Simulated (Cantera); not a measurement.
Source: NASA polynomial tables (part measured, part estimated), evaluated in Cantera. Values are per mole of reaction as written; species without (g) are pure solids or liquids, kept so even where they would boil at 1 bar. VN, VO: taken at fixed stoichiometry.

Question: Between 673 and 1873 K, where is each reaction favourable under standard conditions?
- 2 VN + 3 O₂(g) → 2 NO₂(g) + 2 VO
- 3 VO₂(g) → V₂O₅ + VO

Answer: 
- 2 VN + 3 O₂(g) → 2 NO₂(g) + 2 VO: ΔG° is -273 kJ at 673 K and -130 kJ at 1873 K; it stays negative (K > 1). ΔH° is -337 kJ and ΔS° -111 J/K at 1873 K.
- 3 VO₂(g) → V₂O₅ + VO: ΔG° is -873 kJ at 673 K and -298 kJ at 1873 K; it stays negative (K > 1). ΔH° is -1097 kJ and ΔS° -426 J/K at 1873 K.
